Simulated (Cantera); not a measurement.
**SiO2 + H2 + Si (sublimation and decomposition of ceramics)**

Charge: 1 mol SiO2, 0.057 mol H2, 0.0058 mol Si.

Method: chemical equilibrium by Gibbs-energy minimisation in Cantera with the NASA 1993 tables (ideal gas, pure condensed phases). Candidate condensed phases: H2O, Si, SiO2; 18 gas species. Each liquid is taken as pure. Mutual solubility and eutectic melting of coexisting phases are not modelled. The tables hold silica as quartz up to 1696 K and as liquid above; real silica turns to tridymite and cristobalite and melts near 1996 K. Rates play no part.

Q: Map the stable condensed phases over T = 1450, 1550, 1650, 1750, 1850, 1950, 2050, 2150, 2250, 2350, 2450, 2550 K and P in Pa = 1, 10, 100, 1000, 10000, 100000, 1000000.

A: 
```
T in K \ P in Pa
               1      10     100    1000   10000  100000 1000000
   2550        A       A       A       A       B       B       B
   2450        A       A       A       B       B       B       B
   2350        A       A       A       B       B       B       B
   2250        A       A       B       B       B       B       B
   2150        A       A       B       B       B       B       C
   2050        A       B       B       B       B       B       C
   1950        B       B       B       B       B       B       C
   1850        B       B       B       B       B       C       C
   1750        B       B       B       B       B       C       C
   1650        B       B       B       B       C       C       C
   1550        B       B       B       C       C       C       C
   1450        B       B       B       C       C       C       C
```
A: gas only; B: SiO2; C: Si + SiO2.
